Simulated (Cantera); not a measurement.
Charge: 1 mol CH3SiCl3, 0.099 mol HCl, 670 mol H2.

These are equilibrium values from Cantera (NASA tables, ideal gas, pure condensed phases), not measurements of a reactor. Candidate condensed phases: C, C6H6, C7H8, C8H18, Si, SiC; 109 gas species. The feed counts by its element totals alone. The tables' values for SiCl3 are old estimates. Equilibrium is a limit: real reactors are often held back by kinetics, nucleation or transport.

Question: What condenses at these points (T in K, P in Pa): (1650, 42000); (2150, 240); (1800, 42000); (2000, 42000); (1900, 18000); (1950, 100)?

Answer: 
```csv
T (K),P in Pa,condensed phases,Si condensed (%)
1650,42000,SiC,98.4
2150,240,gas only,0.0
1800,42000,SiC,97.9
2000,42000,SiC,93.8
1900,18000,SiC,97.0
1950,100,C + SiC,17.6
```
